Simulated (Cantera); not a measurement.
What does this Cantera script print?

```python
import numpy as np
import cantera as ct

gas_names = """
    C CCL CCLF3 CCL2 CCL2F2 CCL3 CCL3F CCL4 CF CF2 CF3 CF4 CH CHCL CHCLF2 CHCL2F CHCL3 CHF3 CH2 CH2CLF
    CH2CL2 CH2F2 CH3 CH3CL CH3F CH4 C2 C2CL2 C2CL4 C2CL6 C2F2 C2F4 C2H C2HCL C2HF C2H2,acetylene
    C2H2,vinylidene C2H3,vinyl C2H4 C2H5 C2H6 C3 C3H3,propargyl C3H4,allene C3H4,propyne C3H4,cyclo-
    C3H5,allyl C3H6,propylene C3H6,cyclo- C3H7,n-propyl C3H7,i-propyl C3H8 C4 C4H2 C4H4,1,3-cyclo-
    C4H6,butadiene C4H6,2-butyne C4H6,cyclo- C4H8,1-butene C4H8,cis2-buten C4H8,tr2-butene
    C4H8,isobutene C4H8,cyclo- C4H9,n-butyl C4H9,i-butyl C4H9,s-butyl C4H9,t-butyl C4H10,isobutane
    C4H10,n-butane C5 C5H6,1,3cyclo- C5H8,cyclo- C5H10,1-pentene C5H10,cyclo- C5H11,pentyl
    C5H11,t-pentyl C5H12,n-pentane C5H12,i-pentane CH3C(CH3)2CH3 C6H2 C6H5,phenyl C6H6 C6H10,cyclo-
    C6H12,1-hexene C6H12,cyclo- C6H13,n-hexyl C7H7,benzyl C7H8 C7H14,1-heptene C7H15,n-heptyl
    C7H16,n-heptane C8H8,styrene C8H10,ethylbenz C8H16,1-octene C8H17,n-octyl C8H18,isooctane
    C8H18,n-octane C9H19,n-nonyl C10H8,naphthale C10H21,n-decyl C12H9,o-bipheny C12H10,bipheny CL CLF
    CLF3 CL2 F F2 H HCL HF H2 H2F2 H3F3 H4F4 H5F5 H6F6 H7F7
""".split()
cond_names = """
    C(gr) C6H6(L) C7H8(L) C8H18(L),n-octa
""".split()


def load(file, names, dense=False):
    # The tables refer to 1 bar. Condensed volumes are neglected.
    table = {s.name: s for s in ct.Species.list_from_file(file)}
    out = []
    for n in names:
        d = dict(table[n].input_data)
        d["thermo"] = dict(d["thermo"], **{"reference-pressure": 1e5})
        if dense:
            d["equation-of-state"] = {"model": "constant-volume", "density": "1e6 g/cm^3"}
        out.append(ct.Species.from_dict(d))
    return out


gas = ct.Solution(thermo="ideal-gas", species=load("nasa_gas.yaml", gas_names))
cond = {s.name: ct.Solution(thermo="fixed-stoichiometry", species=[s], name=s.name)
        for s in load("nasa_condensed.yaml", cond_names, dense=True)}
atoms = {
    'CF4': {'C': 1, 'F': 4},
    'HCl': {'H': 1, 'CL': 1},
}
top_T = {'C(gr)': 4500}  # K; cautious upper limits of use, not melting points


def equilibrate(T, P, feed):
    n = {}
    for name, mol in feed.items():
        for a, k in atoms[name].items():
            n[a] = n.get(a, 0.0) + k * mol
    gas.TPX = T, P, n
    mass = sum(n.values()) * gas.mean_molecular_weight
    gas.equilibrate("TP")
    valid = [c for c in cond.values() if c.min_temp <= T <= top_T.get(c.name, c.max_temp)]
    mix = ct.Mixture([(gas, mass / gas.mean_molecular_weight)] + [(c, 0.0) for c in valid])
    mix.T, mix.P = T, P
    mix.equilibrate("TP", solver="vcs", rtol=1e-11, max_steps=5000)
    return mix


results = []
feed = {'CF4': 1, 'HCl': 0.27}  # mol
P = 1.9  # Pa
for T in [1050, 1150, 1250, 1350, 1450, 1550, 1650, 1750, 1850]:
    mix = equilibrate(T, P, feed)
    results.append((T, P, feed, dict(zip(mix.species_names, mix.species_moles))))
    x = sorted(zip(gas.X, gas.species_names), reverse=True)
    print(f"T = {T:g} K  P = {P:g} Pa  gas = {mix.phase_moles(0):.4g} mol")
    print("   x: " + "  ".join(f"{s} {v:.3e}" for v, s in x if v > 1e-06))
    print("   condensed (mol): " + ("  ".join(f"{mix.phase(i).name} {mix.phase_moles(i):.4g}"
          for i in range(1, mix.n_phases) if mix.phase_moles(i) > 1e-12) or "none"))
```

It prints:

```
T = 1050 K  P = 1.9 Pa  gas = 1.361 mol
   x: CF4 6.884e-01  HF 1.781e-01  CL2 6.481e-02  CL 4.626e-02  HCL 2.025e-02  CCLF3 2.188e-03  CCL2F2 8.363e-06
   condensed (mol): C(gr) 0.05986
T = 1150 K  P = 1.9 Pa  gas = 1.415 mol
   x: CF4 6.602e-01  HF 1.820e-01  CL 1.144e-01  CL2 3.308e-02  HCL 8.813e-03  CCLF3 1.426e-03  CF2 8.444e-06  CCL2F2 3.329e-06  F 2.744e-06  CLF 2.080e-06  CF3 1.352e-06
   condensed (mol): C(gr) 0.06387
T = 1250 K  P = 1.9 Pa  gas = 1.456 mol
   x: CF4 6.405e-01  HF 1.825e-01  CL 1.649e-01  CL2 8.480e-03  HCL 2.898e-03  CCLF3 6.720e-04  CF2 8.763e-05  F 3.836e-05  CF3 8.893e-06  CLF 4.824e-06
   condensed (mol): C(gr) 0.06615
T = 1350 K  P = 1.9 Pa  gas = 1.47 mol
   x: CF4 6.341e-01  HF 1.828e-01  CL 1.792e-01  CL2 1.678e-03  HCL 8.905e-04  CF2 6.450e-04  F 3.647e-04  CCLF3 2.851e-04  CF3 4.466e-05  CLF 7.873e-06
   condensed (mol): C(gr) 0.06671
T = 1450 K  P = 1.9 Pa  gas = 1.477 mol
   x: CF4 6.288e-01  HF 1.825e-01  CL 1.816e-01  CF2 3.589e-03  F 2.544e-03  CL2 3.683e-04  HCL 3.027e-04  CF3 1.792e-04  CCLF3 1.283e-04  CLF 1.130e-05
   condensed (mol): C(gr) 0.06557
T = 1550 K  P = 1.9 Pa  gas = 1.5 mol
   x: CF4 6.100e-01  HF 1.799e-01  CL 1.797e-01  CF2 1.576e-02  F 1.374e-02  CF3 5.894e-04  HCL 1.148e-04  CL2 9.364e-05  CCLF3 6.152e-05  CLF 1.503e-05  CF 3.498e-06
   condensed (mol): C(gr) 0.06055
T = 1650 K  P = 1.9 Pa  gas = 1.587 mol
   x: CF4 5.439e-01  HF 1.701e-01  CL 1.700e-01  F 5.919e-02  CF2 5.517e-02  CF3 1.568e-03  HCL 4.575e-05  CF 3.314e-05  CCLF3 2.880e-05  CL2 2.557e-05  CLF 1.800e-05
   condensed (mol): C(gr) 0.04652
T = 1750 K  P = 1.9 Pa  gas = 1.896 mol
   x: CF4 3.671e-01  F 2.007e-01  CF2 1.442e-01  HF 1.424e-01  CL 1.423e-01  CF3 2.994e-03  CF 2.251e-04  CLF 1.725e-05  HCL 1.686e-05  CCLF3 1.039e-05  CL2 6.253e-06
   condensed (mol): C(gr) 0.02423
T = 1850 K  P = 1.9 Pa  gas = 2.77 mol
   x: F 4.779e-01  CF2 2.171e-01  CF4 1.063e-01  HF 9.747e-02  CL 9.746e-02  CF3 2.732e-03  CF 9.926e-04  CLF 1.065e-05  HCL 5.567e-06  CCLF3 1.724e-06  CL2 1.144e-06
   condensed (mol): C(gr) 0.09377
```

Cantera equilibrium calculation (NASA polynomials, part measured and part estimated; ideal gas, pure solids and liquids). Gases not in the tables: C2F6 and larger saturated fluorocarbons.
